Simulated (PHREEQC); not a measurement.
Part of a PHREEQC output (Pitzer model, pitzer.dat) (species under 1e-09 mol/kgw left out):

```
Initial solution 1.

-----------------------------Solution composition------------------------------

	Elements           Molality       Moles

	C(4)              4.400e-04   4.400e-04
	Cl                4.000e-03   4.000e-03
	Mg                2.800e-02   2.800e-02
	S(6)              2.800e-02   2.800e-02
	Sr                2.000e-03   2.000e-03

----------------------------Description of solution----------------------------

                                       pH  =   4.965      Charge balance
                                       pe  =   4.000
    Specific Conductance (µS/cm,  20°C)  = 4885
                        Density (g/cm³)  =   1.00201
                               Volume (L)  =   1.00170
                        Activity of water  =   0.999
                 Ionic strength (mol/kgw)  =   1.180e-01
                       Mass of water (kg)  =   1.000e+00
                 Total alkalinity (eq/kg)  =   1.186e-14
                       Total CO2 (mol/kg)  =   4.400e-04
                       Temperature (°C)  =  20.00
                  Electrical balance (eq)  =  -2.061e-10
 Percent error, 100*(Cat-|An|)/(Cat+|An|)  =  -0.00
                               Iterations  =  12
                         Gamma iterations  =   3
                      Osmotic coefficient  =   0.69339
                         Density of water  =   0.99820
                                  Total H  = 1.110125e+02
                                  Total O  = 5.561912e+01

----------------------------Distribution of species----------------------------

                                                    MacInnes  MacInnes
                                MacInnes       Log       Log       Log    mole V
   Species          Molality    Activity  Molality  Activity     Gamma  cm³/mol

   H+              1.419e-05   1.085e-05    -4.848    -4.965    -0.117      0.00
   H2O             5.551e+01   9.992e-01     1.744    -0.000     0.000     18.05
C(4)          4.400e-04
   CO2             4.171e-04   4.232e-04    -3.380    -3.373     0.006     34.19
   HCO3-           2.288e-05   1.657e-05    -4.641    -4.781    -0.140     24.83
Cl            4.000e-03
   Cl-             4.000e-03   3.027e-03    -2.398    -2.519    -0.121     18.19
Mg            2.800e-02
   Mg+2            2.800e-02   8.965e-03    -1.553    -2.047    -0.495    -20.93
   MgOH+           1.078e-09   8.222e-10    -8.967    -9.085    -0.118     (0)
S(6)          2.800e-02
   SO4-2           2.799e-02   7.329e-03    -1.553    -2.135    -0.582     15.32
   HSO4-           8.695e-06   6.601e-06    -5.061    -5.180    -0.120     40.18
Sr            2.000e-03
   Sr+2            2.000e-03   5.578e-04    -2.699    -3.254    -0.555    -17.00

------------------------------Saturation indices-------------------------------

  Phase               SI** log IAP   log K(293 K,   1 atm)

  Bischofite      -11.74     -7.09    4.65  MgCl2:6H2O
  Brucite          -9.51    -20.45  -10.94  Mg(OH)2
  Celestite         1.24     -5.39   -6.63  SrSO4
  CO2(g)           -1.97     -3.37   -1.41  CO2
  Epsomite         -2.30     -4.18   -1.89  MgSO4:7H2O
  H2O(g)           -1.63     -0.00    1.63  H2O
  Hexahydrite      -2.63     -4.18   -1.55  MgSO4:6H2O
  Kieserite        -4.00     -4.18   -0.18  MgSO4:H2O
  Leonhardite      -3.30     -4.18   -0.89  MgSO4:4H2O
  Magnesite        -4.43    -12.25   -7.82  MgCO3
  MgCl2_2H2O      -22.07     -7.09   14.98  MgCl2:2H2O
  MgCl2_4H2O      -14.17     -7.09    7.08  MgCl2:4H2O
  Pentahydrite     -2.90     -4.18   -1.28  MgSO4:5H2O

**For a gas, SI = log10(fugacity). Fugacity = pressure * phi / 1 atm.
  For ideal gases, phi = 1.
```

### Question
What share of the C does its main species hold, and what mean charge does dissolved C carry?

### Answer
CO2 holds 95 % of the C; over all its species the charge per C is -0.05.

This is a speciation only: nothing precipitates in the calculation. Saturation is exceeded, for instance for Celestite; the values hold only as long as no solid forms. Species that the database lacks are ignored. Rows of some solids may be left out of the saturation table. The pe isn't typed and stays at its default of 4, so the indices of metals, sulfur and redox gases mean little.
